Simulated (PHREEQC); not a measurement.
Part of a PHREEQC output (ion-association model, wateq4f.dat) (species under 1e-09 mol/kgw left out):

```
Initial solution 1.

-----------------------------Solution composition------------------------------

	Elements           Molality       Moles

	C(4)              1.312e-05   1.312e-05  Equilibrium with CO2(g)
	Fe(3)             2.500e-02   2.500e-02
	N(5)              7.500e-02   7.500e-02

----------------------------Description of solution----------------------------

                                       pH  =   2.002      Charge balance
                                       pe  =   4.000
                        Activity of water  =   0.998
                 Ionic strength (mol/kgw)  =   1.425e-01
                       Mass of water (kg)  =   1.000e+00
                 Total alkalinity (eq/kg)  =  -5.000e-02
                       Total CO2 (mol/kg)  =   1.312e-05
                       Temperature (°C)  =  25.00
                  Electrical balance (eq)  =  -3.574e-13
 Percent error, 100*(Cat-|An|)/(Cat+|An|)  =  -0.00
                               Iterations  =  22
                                  Total H  = 1.110370e+02
                                  Total O  = 5.574353e+01

----------------------------Distribution of species----------------------------

                                               Log       Log       Log    mole V
   Species          Molality    Activity  Molality  Activity     Gamma  cm³/mol

   H+              1.228e-02   9.962e-03    -1.911    -2.002    -0.091      0.00
   H2O             5.551e+01   9.982e-01     1.744    -0.001     0.000     18.07
C(4)          1.312e-05
   CO2             1.312e-05   1.355e-05    -4.882    -4.868     0.014     (0)
Fe(3)         2.500e-02
   Fe+3            1.313e-02   1.992e-03    -1.882    -2.701    -0.819     (0)
   FeOH+2          3.851e-03   1.289e-03    -2.414    -2.890    -0.475     (0)
   Fe2(OH)2+4      3.450e-03   4.471e-05    -2.462    -4.350    -1.887     (0)
   Fe3(OH)4+5      3.553e-04   3.995e-07    -3.449    -6.399    -2.949     (0)
   Fe(OH)2+        5.577e-05   4.276e-05    -4.254    -4.369    -0.115     (0)
N(5)          7.500e-02
   NO3-            7.500e-02   5.429e-02    -1.125    -1.265    -0.140     (0)

------------------------------Saturation indices-------------------------------

  Phase               SI** log IAP   log K(298 K,   1 atm)

  CO2(g)           -3.40     -4.87   -1.47  CO2
  Fe(OH)3(a)       -1.59      3.30    4.89  Fe(OH)3
  Goethite          4.30      3.30   -1.00  FeOOH
  H2(g)           -12.00    -15.15   -3.15  H2
  H2O(g)           -1.51     -0.00    1.51  H2O
  Hematite         10.61      6.61   -4.01  Fe2O3
  Maghemite         0.22      6.61    6.39  Fe2O3
  O2(g)           -59.18    -62.07   -2.89  O2

**For a gas, SI = log10(fugacity). Fugacity = pressure * phi / 1 atm.
  For ideal gases, phi = 1.
```

### Question
What share of the Fe does its main species hold, and what mean charge does dissolved Fe carry?

### Answer
Fe+3 holds 53 % of the Fe; over all its species the charge per Fe is 2.51.

This is a speciation only: nothing precipitates in the calculation. Examples of supersaturated solids here: Hematite (slow to form), Goethite (slow to form). Others may be too. Species that the database lacks are ignored. Rows of some solids may be left out of the saturation table. The pe isn't typed and stays at its default of 4, so the indices of metals, sulfur and redox gases mean little.
